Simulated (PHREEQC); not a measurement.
# Nickel, zinc or cadmium bath: speciation

Make-up at 25 °C: 9.8 mmol/kgw CdSO4, 0.51 mmol/kgw Na2SO4 and 47.7 mmol/kgw MnSO4. It is in equilibrium with CO2 at log p = -3.4 (atm). Otherwise closed; pH follows from the charge balance.

Computed with PHREEQC (ion-association model, phreeqc.dat).

Task: Give the saturation index SI = log(IAP/K) of Rhodochrosite (MnCO3), Pyrochroite (Mn(OH)2), Cd(OH)2 (Cd(OH)2), before anything precipitates. Which could form?

Result: Rhodochrosite -1.20; Pyrochroite -5.98; Cd(OH)2 -5.30. All of them are undersaturated. (pH 5.60.)
